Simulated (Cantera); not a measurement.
Input (Python, Cantera) and output of one run.

```python
import numpy as np
import cantera as ct

gas_names = """
    C CCL CCL2 CCL3 CCL4 C2 C2CL2 C2CL4 C2CL6 C3 C4 C5 CL CL2
""".split()
cond_names = """
    C(gr)
""".split()


# ... load() reads the species with a 1 bar reference pressure and builds the phases ...
atoms = {
    'CCl4': {'C': 1, 'CL': 4},
}
top_T = {'C(gr)': 4500}  # K; cautious upper limits of use, not melting points


# ... equilibrate(T, P, feed) seeds the gas with the atoms and calls Mixture.equilibrate('TP', solver="vcs", rtol=1e-11, max_steps=5000) ...
results = []
feed = {'CCl4': 1}  # mol
P = 100000  # Pa
for T in [2173, 2373, 2573, 2773, 2973, 3173, 3373]:
    mix = equilibrate(T, P, feed)
    results.append((T, P, feed, dict(zip(mix.species_names, mix.species_moles))))

top = {s: max(r[3][s] / sum(r[3][g] for g in gas_names) for r in results) for s in gas_names}
cols = sorted((s for s in top if top[s] > 0.001), key=lambda s: -top[s])[:5]
seen = [c for c in cond_names if any(r[3].get(c, 0) > 1e-12 for r in results)]
print("log10 of partial pressures in bar; condensed amounts in mol")
print(f"{'T/K':>10s}" + "".join(f"{s[:9]:>10s}" for s in cols + seen))
for T, P, feed, n in results:
    ng = sum(n[g] for g in gas_names)
    print(f"{T:10.4g}" + "".join(f"{np.log10(max(n[s] / ng * P / 1e5, 1e-99)):10.3f}" for s in cols)
          + "".join(f"{n.get(c, 0):10.4g}" for c in seen))
```

Output:

```
log10 of partial pressures in bar; condensed amounts in mol
       T/K        CL       CL2        C3         C        C2     C(gr)
      2173    -0.143    -0.552    -8.857    -9.027    -9.918    0.9966
      2373    -0.059    -0.900    -7.209    -7.578    -8.255    0.9954
      2573    -0.024    -1.269    -5.825    -6.355    -6.854    0.9951
      2773    -0.011    -1.618    -4.646    -5.311    -5.659    0.9951
      2973    -0.006    -1.932    -3.632    -4.408    -4.628    0.9925
      3173    -0.004    -2.214    -2.750    -3.620    -3.729    0.9708
      3373    -0.008    -2.472    -1.977    -2.926    -2.939    0.8415
```

Equilibrium computed with Cantera from the NASA thermochemical tables; the gas is ideal and each condensed phase is pure. The tables' values for CCl are old estimates; treat these amounts as uncertain.
